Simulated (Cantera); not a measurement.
Input: 1 mol CuO, 12 mol HF.

Equilibrium computed with Cantera from the NASA thermochemical tables; the gas is ideal and each condensed phase is pure. Candidate condensed phases: Cu, CuF2, CuO, Cu(OH)2, Cu2O, H2O; 27 gas species. Mutual solubility and eutectic melting of coexisting phases are not modelled. The numbers say what is thermodynamically allowed, not how fast it happens.

Stable condensed phases, one row left out:

```
T in K \ P in Pa
              1    6.8     46    320   2200  15000 100000
   1823       A      A      A      A      A      A      B
   1723       A      A      A      A      A      B      B
   1623       A      A      A      A      A      B      B
   1523       A      A      A      A      B      B      B
   1323       A      C      B      B      B      B      B
   1223       B      B      B      B      B      B      B
   1123       B      B      B      B      B      B      D
   1023       B      B      B      B      E      D      D
    923       B      B      E      E      D      D      D
    823       E      E      E      D      D      F      F
    723       E      D      F      F      F      F      G
```

A: gas only; B: Cu2O; C: Cu; D: CuF2 + CuO + Cu2O; E: CuO + Cu2O; F: CuF2 + CuO; G: CuF2.

Give the row for 1423 K.

1: gas only; 6.8: gas only; 46: Cu; 320: Cu2O; 2200: Cu2O; 15000: Cu2O; 100000: Cu2O.
